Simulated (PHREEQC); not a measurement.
Part of a PHREEQC output (ion-association model, wateq4f.dat) (species under 1e-09 mol/kgw left out):

```
Initial solution 1.

-----------------------------Solution composition------------------------------

	Elements           Molality       Moles

	As(5)             1.300e-03   1.300e-03
	Cu(2)             8.900e-03   8.900e-03
	Na                1.336e-02   1.336e-02
	P                 1.300e-02   1.300e-02
	S(6)              9.080e-03   9.080e-03

----------------------------Description of solution----------------------------

                                       pH  =   3.379      Charge balance
                                       pe  =   4.000
                        Activity of water  =   0.999
                 Ionic strength (mol/kgw)  =   4.039e-02
                       Mass of water (kg)  =   1.000e+00
                 Total alkalinity (eq/kg)  =  -1.300e-03
                       Temperature (°C)  =  20.00
                  Electrical balance (eq)  =   1.725e-11
 Percent error, 100*(Cat-|An|)/(Cat+|An|)  =   0.00
                               Iterations  =  12
                                  Total H  = 1.110423e+02
                                  Total O  = 5.559974e+01

----------------------------Distribution of species----------------------------

                                               Log       Log       Log    mole V
   Species          Molality    Activity  Molality  Activity     Gamma  cm³/mol

   H+              4.838e-04   4.177e-04    -3.315    -3.379    -0.064      0.00
   H2O             5.551e+01   9.993e-01     1.744    -0.000     0.000     18.05
As(5)         1.300e-03
   H2AsO4-         1.220e-03   1.018e-03    -2.914    -2.992    -0.079     (0)
   H3AsO4          8.007e-05   8.081e-05    -4.097    -4.093     0.004     (0)
   HAsO4-2         3.398e-07   1.649e-07    -6.469    -6.783    -0.314     (0)
Cu(2)         8.900e-03
   Cu+2            6.728e-03   3.439e-03    -2.172    -2.464    -0.291     (0)
   CuSO4           2.172e-03   2.192e-03    -2.663    -2.659     0.004     (0)
   CuOH+           9.902e-08   8.228e-08    -7.004    -7.085    -0.080     (0)
   Cu2(OH)2+2      3.684e-09   1.788e-09    -8.434    -8.748    -0.314     (0)
Na            1.336e-02
   Na+             1.315e-02   1.101e-02    -1.881    -1.958    -0.077     (0)
   NaSO4-          2.052e-04   1.727e-04    -3.688    -3.763    -0.075     (0)
   NaHPO4-         3.844e-08   3.234e-08    -7.415    -7.490    -0.075     (0)
P             1.300e-02
   H2PO4-          1.240e-02   1.043e-02    -1.907    -1.982    -0.075     (0)
   H3PO4           5.983e-04   6.039e-04    -3.223    -3.219     0.004     (0)
   HPO4-2          3.048e-06   1.507e-06    -5.516    -5.822    -0.306     (0)
   NaHPO4-         3.844e-08   3.234e-08    -7.415    -7.490    -0.075     (0)
S(6)          9.080e-03
   SO4-2           6.562e-03   3.233e-03    -2.183    -2.490    -0.307     (0)
   CuSO4           2.172e-03   2.192e-03    -2.663    -2.659     0.004     (0)
   NaSO4-          2.052e-04   1.727e-04    -3.688    -3.763    -0.075     (0)
   HSO4-           1.413e-04   1.180e-04    -3.850    -3.928    -0.078     (0)

------------------------------Saturation indices-------------------------------

  Phase               SI** log IAP   log K(293 K,   1 atm)

  Antlerite        -4.66      3.63    8.29  Cu3(OH)4SO4
  As2O5(cr)       -16.51     -8.18    8.32  As2O5
  Brochantite      -7.41      7.93   15.34  Cu4(OH)6SO4
  Chalcanthite     -2.30     -4.96   -2.66  CuSO4:5H2O
  Cu(OH)2          -4.54      4.29    8.83  Cu(OH)2
  Cu3(AsO4)2:6w    -2.49    -37.61  -35.12  Cu3(AsO4)2:6H2O
  Cu3(PO4)2        -0.21    -37.06  -36.85  Cu3(PO4)2
  Cu3(PO4)2:3H2O   -1.94    -37.06  -35.12  Cu3(PO4)2:3H2O
  CuOCuSO4        -12.63     -0.66   11.97  CuO:CuSO4
  CuSO4            -8.19     -4.95    3.24  CuSO4
  H2(g)           -14.76    -17.89   -3.13  H2
  H2O(g)           -1.64     -0.00    1.64  H2O
  Langite          -9.36      7.93   17.29  Cu4(OH)6SO4:H2O
  Mirabilite       -5.06     -6.41   -1.35  Na2SO4:10H2O
  O2(g)           -55.39    -58.25   -2.85  O2
  Tenorite         -3.52      4.29    7.81  CuO
  Thenardite       -6.24     -6.41   -0.17  Na2SO4

**For a gas, SI = log10(fugacity). Fugacity = pressure * phi / 1 atm.
  For ideal gases, phi = 1.
```

Task: What share of the Na does its main species hold, and what mean charge does dissolved Na carry?

Result: Na+ holds 98 % of the Na; over all its species the charge per Na is 0.97.

No solid was allowed to form. H3PO4, which wateq4f.dat lacks, is added to it with the constant of phreeqc.dat. The database has no phosphate complexes of Cu. The database has no arsenate complexes of Cu. Rows of some solids may be left out of the saturation table. The pe isn't typed and stays at its default of 4, so the indices of metals, sulfur and redox gases mean little.
